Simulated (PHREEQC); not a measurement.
PHREEQC input (ion-association model, wateq4f.dat):

```
SOLUTION_SPECIES
  PO4-3 + 3H+ = H3PO4  # constants of phreeqc.dat
    -log_k 21.721
    -delta_h -10.1 kJ
SOLUTION 1
  temp 85
  units mol/kgw
  pH 7 charge
  F 0.088096
  N(-3) 9.6e-05
  P 0.012
END
```

Output (species under 1e-10 mol/kgw left out):

```
Initial solution 1.

-----------------------------Solution composition------------------------------

	Elements           Molality       Moles

	F                 8.810e-02   8.810e-02
	N(-3)             9.600e-05   9.600e-05
	P                 1.200e-02   1.200e-02

----------------------------Description of solution----------------------------

                                       pH  =   2.149      Charge balance
                                       pe  =   4.000
                        Activity of water  =   0.998
                 Ionic strength (mol/kgw)  =   7.875e-03
                       Mass of water (kg)  =   1.000e+00
                 Total alkalinity (eq/kg)  =  -1.000e-01
                       Temperature (°C)  =  85.00
                  Electrical balance (eq)  =  -3.346e-18
 Percent error, 100*(Cat-|An|)/(Cat+|An|)  =  -0.00
                               Iterations  =   9
                                  Total H  = 1.111368e+02
                                  Total O  = 5.555422e+01

----------------------------Distribution of species----------------------------

                                               Log       Log       Log    mole V
   Species          Molality    Activity  Molality  Activity     Gamma  cm³/mol

   H+              7.779e-03   7.089e-03    -2.109    -2.149    -0.040      0.00
   H2O             5.551e+01   9.982e-01     1.744    -0.001     0.000     18.60
F             8.810e-02
   HF              8.065e-02   8.079e-02    -1.093    -1.093     0.001     (0)
   F-              2.568e-03   2.307e-03    -2.590    -2.637    -0.046     (0)
   H2F2            1.566e-03   1.568e-03    -2.805    -2.805     0.001     (0)
   HF2-            8.750e-04   7.863e-04    -3.058    -3.104    -0.046     (0)
N(-3)         9.600e-05
   NH4+            9.600e-05   8.640e-05    -4.018    -4.063    -0.046     (0)
   NH3             2.299e-10   2.299e-10    -9.638    -9.638     0.000     (0)
P             1.200e-02
   H3PO4           7.567e-03   7.581e-03    -2.121    -2.120     0.001     (0)
   H2PO4-          4.433e-03   4.004e-03    -2.353    -2.397    -0.044     (0)
   HPO4-2          6.996e-08   4.640e-08    -7.155    -7.333    -0.178     (0)

------------------------------Saturation indices-------------------------------

  Phase               SI** log IAP   log K(358 K,   1 atm)

  H2(g)           -12.30    -15.66   -3.37  H2
  H2O(g)           -0.22     -0.00    0.22  H2O
  NH3(g)          -10.41     -9.64    0.77  NH3
  O2(g)           -41.82    -44.93   -3.11  O2

**For a gas, SI = log10(fugacity). Fugacity = pressure * phi / 1 atm.
  For ideal gases, phi = 1.
```

No solid was allowed to form. Complexes and solids missing from the database can't appear. H3PO4, which wateq4f.dat lacks, is added to it with the constant of phreeqc.dat. Constants without temperature data keep their 25 °C values here. Rows of some solids may be left out of the saturation table. The pe isn't typed and stays at its default of 4, so the indices of metals, sulfur and redox gases mean little. Solids whose constants lack an enthalpy keep their 25 °C log K in the table.
